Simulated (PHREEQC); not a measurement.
Part of a PHREEQC output (ion-association model, phreeqc.dat) (species under 1e-09 mol/kgw left out):

```
Initial solution 1.

-----------------------------Solution composition------------------------------

	Elements           Molality       Moles

	Cu(2)             9.600e-02   9.600e-02
	N(5)              6.500e-04   6.500e-04
	Na                1.080e-01   1.080e-01
	S(6)              1.500e-01   1.500e-01

----------------------------Description of solution----------------------------

                                       pH  =   3.773      Charge balance
                                       pe  =   4.000
    Specific Conductance (µS/cm,  20°C)  = 13129
                        Density (g/cm³)  =   1.02018
                               Volume (L)  =   1.00280
                        Activity of water  =   0.995
                 Ionic strength (mol/kgw)  =   3.200e-01
                       Mass of water (kg)  =   1.000e+00
                 Total alkalinity (eq/kg)  =  -6.500e-04
                       Temperature (°C)  =  20.00
                  Electrical balance (eq)  =   6.287e-13
 Percent error, 100*(Cat-|An|)/(Cat+|An|)  =   0.00
                               Iterations  =  11
                                  Total H  = 1.110131e+02
                                  Total O  = 5.610817e+01

----------------------------Distribution of species----------------------------

                                               Log       Log       Log    mole V
   Species          Molality    Activity  Molality  Activity     Gamma  cm³/mol

   H+              2.159e-04   1.686e-04    -3.666    -3.773    -0.107      0.00
   H2O             5.551e+01   9.950e-01     1.744    -0.002     0.000     18.05
Cu(2)         9.600e-02
   CuSO4           5.121e-02   5.513e-02    -1.291    -1.259     0.032     12.42
   Cu+2            4.479e-02   1.286e-02    -1.349    -1.891    -0.542    -25.61
   CuOH+           1.108e-06   7.590e-07    -5.955    -6.120    -0.164     (0)
   Cu2(OH)2+2      5.235e-07   1.521e-07    -6.281    -6.818    -0.537     (0)
   Cu(OH)2         8.691e-09   9.356e-09    -8.061    -8.029     0.032     (0)
N(5)          6.500e-04
   NO3-            6.500e-04   4.256e-04    -3.187    -3.371    -0.184     29.51
Na            1.080e-01
   Na+             9.756e-02   7.122e-02    -1.011    -1.147    -0.137     -1.05
   NaSO4-          1.044e-02   7.514e-03    -1.981    -2.124    -0.143     18.74
S(6)          1.500e-01
   SO4-2           8.791e-02   2.174e-02    -1.056    -1.663    -0.607     15.72
   CuSO4           5.121e-02   5.513e-02    -1.291    -1.259     0.032     12.42
   NaSO4-          1.044e-02   7.514e-03    -1.981    -2.124    -0.143     18.74
   HSO4-           4.363e-04   3.203e-04    -3.360    -3.494    -0.134     40.37

------------------------------Saturation indices-------------------------------

  Phase               SI** log IAP   log K(293 K,   1 atm)

  H2(g)           -15.59    -18.67   -3.09  H2
  H2O(g)           -1.64     -0.00    1.63  H2O
  O2(g)           -53.82    -56.68   -2.85  O2

**For a gas, SI = log10(fugacity). Fugacity = pressure * phi / 1 atm.
  For ideal gases, phi = 1.
```

### Question
What share of the Na does its main species hold, and what mean charge does dissolved Na carry?

### Answer
Na+ holds 90 % of the Na; over all its species the charge per Na is 0.81.

Precipitation was switched off in this run. Complexes and solids missing from the database can't appear. Rows of some solids may be left out of the saturation table. The pe isn't typed and stays at its default of 4, so the indices of metals, sulfur and redox gases mean little.
